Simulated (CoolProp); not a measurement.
Model: reference Helmholtz-energy equation of state, Akasaka 2012, in CoolProp.

### Question
Give the vapour pressure (bar), liquid density (kg/m³), vapour density (kg/m³), enthalpy of vaporisation (kJ/kg) of saturated CF3OCH3 (HFE-143m) at 32.25, 62.45 °C.

### Answer
| T (°C) | p (bar) | liquid density (kg/m³) | vapour density (kg/m³) | enthalpy of vaporisation (kJ/kg) |
|---|---|---|---|---|
| 32.25 | 7.06 | 1070 | 33.9 | 171 |
| 62.45 | 15.1 | 946 | 77.2 | 138 |
